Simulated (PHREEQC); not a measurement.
PHREEQC input (ion-association model, wateq4f.dat):

```
SOLUTION_SPECIES
  PO4-3 + 3H+ = H3PO4  # constants of phreeqc.dat
    -log_k 21.721
    -delta_h -10.1 kJ
SOLUTION 1
  temp 20
  units mol/kgw
  pH 7 charge
  Cl 0.01045
  Ca 0.0052
  P 0.21
  Na 0.42005
END
```

Output (species under 1e-08 mol/kgw left out):

```
Initial solution 1.

-----------------------------Solution composition------------------------------

	Elements           Molality       Moles

	Ca                5.200e-03   5.200e-03
	Cl                1.045e-02   1.045e-02
	Na                4.201e-01   4.201e-01
	P                 2.100e-01   2.100e-01

----------------------------Description of solution----------------------------

                                       pH  =   8.514      Charge balance
                                       pe  =   4.000
                        Activity of water  =   0.990
                 Ionic strength (mol/kgw)  =   5.676e-01
                       Mass of water (kg)  =   1.000e+00
                 Total alkalinity (eq/kg)  =   2.100e-01
                       Temperature (°C)  =  20.00
                  Electrical balance (eq)  =   9.122e-15
 Percent error, 100*(Cat-|An|)/(Cat+|An|)  =   0.00
                               Iterations  =  11
                                  Total H  = 1.112224e+02
                                  Total O  = 5.634622e+01

----------------------------Distribution of species----------------------------

                                               Log       Log       Log    mole V
   Species          Molality    Activity  Molality  Activity     Gamma  cm³/mol

   OH-             3.516e-06   2.196e-06    -5.454    -5.658    -0.204     (0)
   H2O             5.551e+01   9.896e-01     1.744    -0.005     0.000     18.05
Ca            5.200e-03
   CaPO4-          2.511e-03   1.724e-03    -2.600    -2.763    -0.163     (0)
   CaHPO4          2.153e-03   2.454e-03    -2.667    -2.610     0.057     (0)
   Ca+2            5.274e-04   1.361e-04    -3.278    -3.866    -0.588     (0)
   CaH2PO4+        8.431e-06   5.789e-06    -5.074    -5.237    -0.163     (0)
   CaOH+           1.040e-08   7.304e-09    -7.983    -8.136    -0.154     (0)
Cl            1.045e-02
   Cl-             1.045e-02   6.656e-03    -1.981    -2.177    -0.196     (0)
Na            4.201e-01
   Na+             3.915e-01   2.777e-01    -0.407    -0.556    -0.149     (0)
   NaHPO4-         2.853e-02   1.959e-02    -1.545    -1.708    -0.163     (0)
P             2.100e-01
   HPO4-2          1.740e-01   3.617e-02    -0.760    -1.442    -0.682     (0)
   NaHPO4-         2.853e-02   1.959e-02    -1.545    -1.708    -0.163     (0)
   H2PO4-          2.671e-03   1.834e-03    -2.573    -2.737    -0.163     (0)
   CaPO4-          2.511e-03   1.724e-03    -2.600    -2.763    -0.163     (0)
   CaHPO4          2.153e-03   2.454e-03    -2.667    -2.610     0.057     (0)
   PO4-3           1.649e-04   4.815e-06    -3.783    -5.317    -1.535     (0)
   CaH2PO4+        8.431e-06   5.789e-06    -5.074    -5.237    -0.163     (0)

------------------------------Saturation indices-------------------------------

  Phase               SI** log IAP   log K(293 K,   1 atm)

  H2(g)           -25.03    -28.16   -3.13  H2
  H2O(g)           -1.65     -0.00    1.64  H2O
  Halite           -4.30     -2.73    1.57  NaCl
  Hydroxyapatite   13.37     10.40   -2.97  Ca5(PO4)3OH
  O2(g)           -34.86    -37.72   -2.85  O2
  Portlandite     -10.03     13.15   23.19  Ca(OH)2

**For a gas, SI = log10(fugacity). Fugacity = pressure * phi / 1 atm.
  For ideal gases, phi = 1.
```

Precipitation was switched off in this run. Saturation is exceeded, for instance for Hydroxyapatite; the values hold only as long as no solid forms. H3PO4, which wateq4f.dat lacks, is added to it with the constant of phreeqc.dat. Rows of some solids may be left out of the saturation table. The pe isn't typed and stays at its default of 4, so the indices of metals, sulfur and redox gases mean little.
